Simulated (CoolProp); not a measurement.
A single-stage vapour-compression cycle with the fluid: evaporating at 285.15 K (dew point), condensing at 333.15 K (bubble point), superheat 10 K, subcooling 2 K, compressor efficiency 0.75, no pressure losses. The same conditions are run with several fluids, on thermodynamics alone (safety and materials aside).

Model: reference Helmholtz-energy equation of state of each fluid (acetone: Lemmon 2006; R407C: Lemmon 2003; R114: Platzer 1990; R11: Jacobsen 1992; n-butane: Bücker 2006; R365MFC: Lemmon 2016), in CoolProp. The equations of Platzer and Polt are older, rougher fits. Blends and air are pseudo-pure fits.

```
fluid     cooling COP  pressure ratio  discharge temperature (K)  refrigerating effect (kJ/kg)  volumetric capacity (kJ/m³)
--------  -----------  --------------  -------------------------  ----------------------------  ---------------------------
acetone          3.93            6.80                      381.3                           461                          188
R407C            2.81            4.03                      369.6                           134                         3690
R114             3.52            4.20                      339.6                          93.4                          940
R11              3.87            4.77                      364.5                             …                          566
n-butane         3.63            4.01                      345.5                           276                            …
R365MFC          3.65            6.03                          …                           147                          293
```

**Question.** Complete the blanks.

**Answer.** 
- R11, refrigerating effect (kJ/kg): 150
- n-butane, volumetric capacity (kJ/m³): 1090
- R365MFC, discharge temperature (K): 338.3
